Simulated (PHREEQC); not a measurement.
Part of a PHREEQC output (ion-association model, phreeqc.dat) (species under 1e-09 mol/kgw left out):

```
Initial solution 1.

-----------------------------Solution composition------------------------------

	Elements           Molality       Moles

	B                 1.380e-03   1.380e-03
	Cu(2)             5.400e-02   5.400e-02
	F                 5.520e-03   5.520e-03
	N(5)              1.080e-01   1.080e-01
	Na                8.800e-05   8.800e-05
	S(6)              4.400e-05   4.400e-05

----------------------------Description of solution----------------------------

                                       pH  =   2.764      Charge balance
                                       pe  =   4.000
    Specific Conductance (µS/cm,  10°C)  = 7299
                        Density (g/cm³)  =   1.00830
                               Volume (L)  =   1.00198
                        Activity of water  =   0.997
                 Ionic strength (mol/kgw)  =   1.635e-01
                       Mass of water (kg)  =   1.000e+00
                 Total alkalinity (eq/kg)  =  -5.520e-03
                       Temperature (°C)  =  10.00
                  Electrical balance (eq)  =  -6.587e-12
 Percent error, 100*(Cat-|An|)/(Cat+|An|)  =  -0.00
                               Iterations  =  10
                                  Total H  = 1.110185e+02
                                  Total O  = 5.583273e+01

----------------------------Distribution of species----------------------------

                                               Log       Log       Log    mole V
   Species          Molality    Activity  Molality  Activity     Gamma  cm³/mol

   H+              2.126e-03   1.720e-03    -2.672    -2.764    -0.092      0.00
   H2O             5.551e+01   9.971e-01     1.744    -0.001     0.000     18.02
B             1.380e-03
   H3BO3           7.195e-04   7.471e-04    -3.143    -3.127     0.016     37.81
   BF4-            5.284e-04   4.018e-04    -3.277    -3.396    -0.119     (0)
   BF3OH-          8.912e-05   6.777e-05    -4.050    -4.169    -0.119     (0)
   BF2(OH)2-       4.271e-05   3.248e-05    -4.369    -4.488    -0.119     (0)
   BF(OH)3-        2.739e-07   2.083e-07    -6.562    -6.681    -0.119     (0)
Cu(2)         5.400e-02
   Cu+2            5.365e-02   1.906e-02    -1.270    -1.720    -0.450    -25.87
   CuF+            3.260e-04   2.479e-04    -3.487    -3.606    -0.119     (0)
   CuSO4           2.231e-05   2.317e-05    -4.651    -4.635     0.016     10.72
   CuOH+           1.496e-07   1.105e-07    -6.825    -6.957    -0.132     (0)
   Cu2(OH)2+2      3.328e-09   1.113e-09    -8.478    -8.954    -0.476     (0)
F             5.520e-03
   HF              1.581e-03   1.642e-03    -2.801    -2.785     0.016     11.64
   F-              1.135e-03   8.263e-04    -2.945    -3.083    -0.138     -1.38
   BF4-            5.284e-04   4.018e-04    -3.277    -3.396    -0.119     (0)
   CuF+            3.260e-04   2.479e-04    -3.487    -3.606    -0.119     (0)
   BF3OH-          8.912e-05   6.777e-05    -4.050    -4.169    -0.119     (0)
   BF2(OH)2-       4.271e-05   3.248e-05    -4.369    -4.488    -0.119     (0)
   HF2-            5.917e-06   4.499e-06    -5.228    -5.347    -0.119     21.39
   BF(OH)3-        2.739e-07   2.083e-07    -6.562    -6.681    -0.119     (0)
   NaF             3.073e-08   3.191e-08    -7.512    -7.496     0.016      6.55
N(5)          1.080e-01
   NO3-            1.080e-01   7.748e-02    -0.967    -1.111    -0.144     28.00
Na            8.800e-05
   Na+             8.797e-05   6.712e-05    -4.056    -4.173    -0.117     -1.94
   NaF             3.073e-08   3.191e-08    -7.512    -7.496     0.016      6.55
   NaSO4-          2.650e-09   2.021e-09    -8.577    -8.694    -0.118     17.17
S(6)          4.400e-05
   CuSO4           2.231e-05   2.317e-05    -4.651    -4.635     0.016     10.72
   SO4-2           2.061e-05   6.641e-06    -4.686    -5.178    -0.492     12.96
   HSO4-           1.076e-06   8.180e-07    -5.968    -6.087    -0.119     39.20
   NaSO4-          2.650e-09   2.021e-09    -8.577    -8.694    -0.118     17.17

------------------------------Saturation indices-------------------------------

  Phase               SI** log IAP   log K(283 K,   1 atm)

  H2(g)           -13.56    -16.61   -3.05  H2
  H2O(g)           -1.91     -0.00    1.91  H2O
  O2(g)           -61.49    -64.26   -2.77  O2

**For a gas, SI = log10(fugacity). Fugacity = pressure * phi / 1 atm.
  For ideal gases, phi = 1.
```

Task: What share of the S does its main species hold, and what mean charge does dissolved S carry?

Result: CuSO4 holds 51 % of the S; over all its species the charge per S is -0.96.

No solid was allowed to form. Complexes and solids missing from the database can't appear. Constants without temperature data keep their 25 °C values here. Real BF4- forms and hydrolyses slowly; the run takes it at equilibrium. Rows of some solids may be left out of the saturation table. The pe isn't typed and stays at its default of 4, so the indices of metals, sulfur and redox gases mean little. Solids whose constants lack an enthalpy keep their 25 °C log K in the table.
